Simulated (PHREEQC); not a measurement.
Dissolve 1.2 mmol/kgw H2SiF6 and 30 mmol/kgw CdI2 at 25 °C. Closed to the air; pH follows from the charge balance.

The numbers come from PHREEQC with the ion-association model, wateq4f.dat.

Task: Give the saturation index SI = log(IAP/K) of CdF2 (CdF2), Chalcedony (SiO2), SiO2(a) (SiO2), Quartz (SiO2), before anything precipitates. Which could form?

Result: CdF2 -5.94; Chalcedony +0.17; SiO2(a) -0.67; Quartz +0.60. Supersaturated: Chalcedony, Quartz. (pH 2.70.)

SiF6-2 is the database's only silicon fluoride.

A positive SI says that a solid can form, not how fast.
